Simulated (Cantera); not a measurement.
**Equilibrium for fluorocarbon and chlorocarbon gases: CCl4 + HCl + H2**

A closed system holds: 1 mol CCl4, 1.3 mol HCl, 0.97 mol H2, equilibrated at 0.00150 bar.

Method: chemical equilibrium by Gibbs-energy minimisation in Cantera with the NASA 1993 tables (ideal gas, pure condensed phases). Candidate condensed phases: C, C6H6, C7H8, C8H18; 91 gas species. Kinetics and transport are ignored.

```
T (K)  x HCl   x Cl     x Cl2       x H      x H2  n C(graphite)
-----  -----  -----  --------  --------  --------  -------------
1398   0.672  0.228    0.0996   3.62e-8   8.80e-8          1.000
1498   0.639  0.316    0.0451   3.21e-7   5.23e-7          1.000
1598   0.621  0.362    0.0167   2.57e-6   3.49e-6          1.000
1698   0.615  0.379   0.00597   1.76e-5   2.22e-5          1.000
1798   0.612  0.385   0.00227  0.000101  0.000122          1.000
1898   0.610  0.388  0.000945  0.000483  0.000572          1.000
1998   0.603  0.393  0.000432   0.00196   0.00224          1.000
2098   0.582  0.404  0.000220   0.00670   0.00710          1.000
2198   0.536  0.428  0.000127    0.0189    0.0172          0.999
2298   0.460  0.465   8.18e-5    0.0435    0.0310          0.998
```
x: gas mole fraction; n: condensed amount in mol.

From 1398 K to 2298 K the condensed part is C(graphite). The main C-bearing gas is C2Cl2 at 1398 K and C2H2 (acetylene) at 2298 K.
